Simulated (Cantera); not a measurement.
Standard-state values (1 bar) from the NASA 1993 polynomials, evaluated with Cantera. Values are per mole of reaction as written; species without (g) are pure solids or liquids, kept so even where they would boil at 1 bar. NbO: taken at fixed stoichiometry.

**Question.** Between 1548 and 1998 K, where is each reaction favourable under standard conditions?
- 2 NbO + O2(g) ⇌ 2 NbO2

**Answer.** 
- 2 NbO + O2(g) ⇌ 2 NbO2: ΔG° is -484 kJ at 1548 K and -418 kJ at 1998 K; it stays negative (K > 1). ΔH° is -709 kJ and ΔS° -146 J/K at 1998 K.
